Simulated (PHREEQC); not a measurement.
0.5 g of hydrous ferric oxide (600 m²/g; 0.2 weak and 0.005 strong sites per Fe, Dzombak-Morel constants, diffuse double layer) in 1 kg of water with 0.001 mol/kgw of an inert sodium salt and 2e-06 mol H3BO3 and 1.6e-05 mol NaAsO2, at 25 °C; the pH is set by adding NaOH or the inert anion's acid. The system is closed to oxygen. No CO2 enters from the air. Nothing may precipitate in this run.

Base run: PHREEQC, ion-association model, wateq4f.dat. Each further column changes one thing. The table gives As sorbed (%).

```csv
pH,base,no electrostatic term (-no_edl),background salt from 0.001 to 0.0001 mol/kgw,oxide from 0.5 to 2.5 g/kgw
4,99.4,12.9,99.5,99.9
4.75,99.5,45.2,99.5,99.9
5.12,99.5,65.8,99.5,99.9
5.88,99.5,91.4,99.5,99.9
6.25,99.5,96.0,99.5,99.9
7,99.5,99.0,99.5,99.9
7.75,99.5,99.5,99.5,99.9
8.12,99.5,99.5,99.5,99.9
8.88,99.3,99.0,99.3,99.9
9.25,99.0,97.5,99.0,99.8
10,96.3,73.1,96.4,99.2
```
